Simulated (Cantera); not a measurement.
Cantera run, input and output.

```python
import numpy as np
import cantera as ct

gas = ct.Solution("gri30.yaml")
gas.TPX = 675, 500000, {'C2H4': 1, 'O2': 5.17, 'N2': 19.4}
inlet = ct.Reservoir(gas, clone=True)
gas.equilibrate("HP")  # start burning
reactor = ct.IdealGasConstPressureReactor(gas, energy="on", clone=False)
exhaust = ct.Reservoir(gas, clone=True)
tau = [0.33, 0.13, 0.047, 0.018, 0.0067, 0.0025, 0.00096, 0.00036, 0.00014, 5.1e-05, 1.9e-05, 7.3e-06][0]
for a, b in ((inlet, reactor), (reactor, exhaust)):
    ct.MassFlowController(a, b, mdot=lambda t: reactor.mass / tau)
net = ct.ReactorNet([reactor])
show = ['C2H4', 'O2', 'NO2', 'CH3', 'OH', 'H2O', 'O']

rows = []
print(f"{'tau/s':>10s}{'T/K':>9s}" + "".join(f"{s:>11s}" for s in show))
for tau in [0.33, 0.13, 0.047, 0.018, 0.0067, 0.0025, 0.00096, 0.00036, 0.00014, 5.1e-05, 1.9e-05, 7.3e-06]:
    net.initial_time = 0.0
    net.advance(30 * tau)
    before = gas.X
    net.advance(40 * tau)
    drift = np.max(np.abs(gas.X - before) / (gas.X + 1e-9))
    rows.append([gas.T, *gas[show].X, drift])
    print(f"{tau:10.3e}{gas.T:9.1f}" + "".join(f"{x:11.3e}" for x in gas[show].X))
```

Result:

```
     tau/s      T/K       C2H4         O2        NO2        CH3         OH        H2O          O
 3.300e-01   2063.4  2.733e-07  8.373e-02  3.826e-06  1.529e-08  1.317e-03  7.745e-02  1.442e-04
 1.300e-01   2064.7  6.683e-07  8.414e-02  2.063e-06  3.819e-08  1.358e-03  7.742e-02  1.532e-04
 4.700e-02   2064.6  1.717e-06  8.440e-02  1.027e-06  1.022e-07  1.444e-03  7.735e-02  1.740e-04
 1.800e-02   2062.4  3.908e-06  8.454e-02  5.918e-07  2.498e-07  1.616e-03  7.722e-02  2.203e-04
 6.700e-03   2056.9  8.272e-06  8.467e-02  4.049e-07  5.925e-07  1.949e-03  7.696e-02  3.276e-04
 2.500e-03   2046.1  1.604e-05  8.490e-02  3.102e-07  1.317e-06  2.473e-03  7.650e-02  5.466e-04
 9.600e-04   2027.7  2.920e-05  8.535e-02  2.291e-07  2.727e-06  3.148e-03  7.580e-02  9.356e-04
 3.600e-04   1995.9  5.371e-05  8.630e-02  1.480e-07  5.598e-06  3.930e-03  7.476e-02  1.595e-03
 1.400e-04   1946.7  1.005e-04  8.812e-02  8.975e-08  1.123e-05  4.604e-03  7.338e-02  2.502e-03
 5.100e-05   1863.4  2.229e-04  9.213e-02  5.029e-08  2.526e-05  4.888e-03  7.145e-02  3.497e-03
 1.900e-05   1723.6  7.204e-04  1.019e-01  2.060e-08  7.304e-05  4.001e-03  6.852e-02  3.177e-03
 7.300e-06    675.0  3.911e-02  2.022e-01 -1.471e-19 -3.905e-19 -2.564e-22 -5.398e-15 -1.915e-23
```

Computed with Cantera and GRI-Mech 3.0 (53 species, 325 reactions). GRI-Mech 3.0 was tuned for natural gas; its chemistry of ethylene as a main component is partial and can be far from experiment.
